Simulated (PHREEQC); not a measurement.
Part of a PHREEQC output (ion-association model, phreeqc.dat) (species under 1e-09 mol/kgw left out):

```
Initial solution 1.

-----------------------------Solution composition------------------------------

	Elements           Molality       Moles

	C(4)              9.404e-02   9.404e-02
	K                 1.898e-01   1.898e-01
	N(5)              1.800e-03   1.800e-03

----------------------------Description of solution----------------------------

                                       pH  =  11.344      Charge balance
                                       pe  =   4.000
    Specific Conductance (µS/cm,  25°C)  = 18924
                        Density (g/cm³)  =   1.00861
                               Volume (L)  =   1.00459
                        Activity of water  =   0.995
                 Ionic strength (mol/kgw)  =   2.805e-01
                       Mass of water (kg)  =   1.000e+00
                 Total alkalinity (eq/kg)  =   1.880e-01
                       Total CO2 (mol/kg)  =   9.404e-02
                       Temperature (°C)  =  25.00
                  Electrical balance (eq)  =   5.516e-16
 Percent error, 100*(Cat-|An|)/(Cat+|An|)  =   0.00
                               Iterations  =   9
                                  Total H  = 1.110191e+02
                                  Total O  = 5.579701e+01

----------------------------Distribution of species----------------------------

                                               Log       Log       Log    mole V
   Species          Molality    Activity  Molality  Activity     Gamma  cm³/mol

   OH-             3.270e-03   2.222e-03    -2.485    -2.653    -0.168     -3.33
   H2O             5.551e+01   9.951e-01     1.744    -0.002     0.000     18.07
C(4)          9.404e-02
   CO3-2           9.069e-02   2.515e-02    -1.042    -1.600    -0.557     -3.26
   HCO3-           3.350e-03   2.431e-03    -2.475    -2.614    -0.139     25.80
   CO2             2.334e-08   2.490e-08    -7.632    -7.604     0.028     34.43
K             1.898e-01
   K+              1.898e-01   1.302e-01    -0.722    -0.885    -0.164      9.41
N(5)          1.800e-03
   NO3-            1.800e-03   1.196e-03    -2.745    -2.922    -0.177     29.98

------------------------------Saturation indices-------------------------------

  Phase               SI** log IAP   log K(298 K,   1 atm)

  CO2(g)           -6.14     -7.60   -1.47  CO2
  H2(g)           -30.74    -33.84   -3.10  H2
  H2O(g)           -1.50     -0.00    1.50  H2O
  O2(g)           -21.82    -24.71   -2.89  O2

**For a gas, SI = log10(fugacity). Fugacity = pressure * phi / 1 atm.
  For ideal gases, phi = 1.
```

Task: What share of the C does its main species hold, and what mean charge does dissolved C carry?

Result: CO3-2 holds 96 % of the C; over all its species the charge per C is -1.96.

This is a speciation only: nothing precipitates in the calculation. Complexes and solids missing from the database can't appear. Rows of some solids may be left out of the saturation table. The pe isn't typed and stays at its default of 4, so the indices of metals, sulfur and redox gases mean little.
